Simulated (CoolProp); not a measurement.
The fluid at 298.15 K and 0.2 MPa flows at 2.2 m/s in a round tube of 1 mm bore and 45 µm roughness, fully developed (64/Re and Nu = 3.66 if laminar; Colebrook and Gnielinski if turbulent). The same conditions are run with several fluids, on thermodynamics alone (safety and materials aside).

Model: reference Helmholtz-energy equation of state of each fluid (normal hydrogen: Leachman 2009; methane: Setzmann 1991; R143a: Lemmon and Jacobsen 2000; R1234ze(E): Thol 2016; R134a: Tillner-Roth 1994), in CoolProp.

### Question
Rank normal hydrogen, methane, R143a, R1234ze(E), R134a by Reynolds number, highest first.

### Answer
R1234ze(E) (1720), R134a (1600), R143a (1390), methane (255), normal hydrogen (40.2)

| fluid | Darcy friction factor | pressure drop (Pa/m) | heat-transfer coefficient (W/(m² K)) | mass flow (kg/h) |
|---|---|---|---|---|
| normal hydrogen | 1.59 | 627 | 681 | 0.00101 |
| methane | 0.251 | 789 | 125 | 0.00808 |
| R143a | 0.0462 | 784 | 54.7 | 0.0437 |
| R1234ze(E) | 0.0372 | 870 | 50.2 | 0.0601 |
| R134a | 0.0399 | 830 | 49.2 | 0.0534 |

Transport values come from each fluid's own correlations; those of R143a, R1234ze(E), R134a are estimates that may be off by 10 % or more.
